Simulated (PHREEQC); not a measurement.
PHREEQC input (ion-association model, phreeqc.dat):

```
SOLUTION 1
  temp 25
  units mmol/kgw
  pH 7 charge
  S(6) 150
  P 4.6
  K 4.6
END
```

Output (species under 1e-12 mol/kgw left out):

```
Initial solution 1.

-----------------------------Solution composition------------------------------

	Elements           Molality       Moles

	K                 4.600e-03   4.600e-03
	P                 4.600e-03   4.600e-03
	S(6)              1.500e-01   1.500e-01

----------------------------Description of solution----------------------------

                                       pH  =   0.867      Charge balance
                                       pe  =   4.000
    Specific Conductance (µS/cm,  25°C)  = 54571
                        Density (g/cm³)  =   1.00656
                               Volume (L)  =   1.00872
                        Activity of water  =   0.994
                 Ionic strength (mol/kgw)  =   1.988e-01
                       Mass of water (kg)  =   1.000e+00
                 Total alkalinity (eq/kg)  =  -3.000e-01
                       Temperature (°C)  =  25.00
                  Electrical balance (eq)  =  -7.070e-12
 Percent error, 100*(Cat-|An|)/(Cat+|An|)  =  -0.00
                               Iterations  =  11
                                  Total H  = 1.113216e+02
                                  Total O  = 5.612462e+01

----------------------------Distribution of species----------------------------

                                               Log       Log       Log    mole V
   Species          Molality    Activity  Molality  Activity     Gamma  cm³/mol

   H+              1.701e-01   1.357e-01    -0.769    -0.867    -0.098      0.00
   H2O             5.551e+01   9.944e-01     1.744    -0.002     0.000     18.07
K             4.600e-03
   K+              4.391e-03   3.128e-03    -2.357    -2.505    -0.147      9.34
   KSO4-           2.091e-04   1.561e-04    -3.680    -3.807    -0.127     34.50
P             4.600e-03
   H3PO4           4.298e-03   4.500e-03    -2.367    -2.347     0.020     47.41
   H2PO4-          3.016e-04   2.251e-04    -3.521    -3.648    -0.127     33.82
   HPO4-2          3.450e-10   1.030e-10    -9.462    -9.987    -0.525      8.27
S(6)          1.500e-01
   HSO4-           1.256e-01   9.375e-02    -0.901    -1.028    -0.127     40.65
   SO4-2           2.424e-02   7.103e-03    -1.616    -2.149    -0.533     16.08
   KSO4-           2.091e-04   1.561e-04    -3.680    -3.807    -0.127     34.50

------------------------------Saturation indices-------------------------------

  Phase               SI** log IAP   log K(298 K,   1 atm)

  H2(g)            -9.78    -12.88   -3.10  H2
  H2O(g)           -1.51     -0.00    1.50  H2O
  O2(g)           -63.72    -66.62   -2.89  O2

**For a gas, SI = log10(fugacity). Fugacity = pressure * phi / 1 atm.
  For ideal gases, phi = 1.
```

Precipitation was switched off in this run. Species that the database lacks are ignored. Rows of some solids may be left out of the saturation table. The pe isn't typed and stays at its default of 4, so the indices of metals, sulfur and redox gases mean little.
